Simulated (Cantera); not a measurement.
# Thermal oxidation and active oxidation of silicon: Si + CO2 + N2

A closed system holds: 1 mol Si, 1.2 mol CO2, a varied amount of N2, at 2.40 Torr.

Cantera equilibrium calculation (NASA polynomials, part measured and part estimated; ideal gas, pure solids and liquids). Candidate condensed phases: C, Si, SiC, SiO2, Si2N2O, Si3N4; 34 gas species. N2 is the only nitrogen source here; it is nearly inert below about 1500 K, so the nitride shown seldom forms there in practice. Mutual solubility and eutectic melting of coexisting phases are not modelled. The tables hold silica as quartz up to 1696 K and as liquid above; real silica turns to tridymite and cristobalite and melts near 1996 K. Equilibrium is a limit: real reactors are often held back by kinetics, nucleation or transport.

Task: Map the stable condensed phases over T = 948, 1048, 1148, 1248, 1348, 1448, 1548, 1648, 1748, 1848, 1948 K and n(N2) in mol = 90, 110, 130, 160, 190, 230, 280, 340, 410, 490, 590, 710, 860.

Result: 
```
T in K \ n(N2) in mol
          90 110 130 160 190 230 280 340 410 490 590 710 860
   1948    A   A   A   A   A   A   A   A   A   A   A   A   A
   1848    B   B   B   B   B   B   B   B   B   A   A   A   A
   1748    B   B   B   B   B   B   B   B   B   B   B   B   B
   1648    B   B   B   B   B   B   B   B   B   B   B   B   B
   1548    B   B   B   B   B   B   B   B   B   B   B   B   B
   1448    C   C   C   C   C   C   C   C   C   C   C   C   B
   1348    C   C   C   C   C   C   C   C   C   C   C   C   C
   1248    C   C   C   C   C   C   C   C   C   C   C   C   C
   1148    C   C   C   C   C   C   C   C   C   C   C   C   C
   1048    C   C   C   C   C   C   C   C   C   C   C   C   C
    948    D   D   D   D   D   C   C   C   C   C   C   C   C
```
A: gas only; B: SiO2; C: SiO2 + Si2N2O; D: C + SiO2 + Si2N2O.
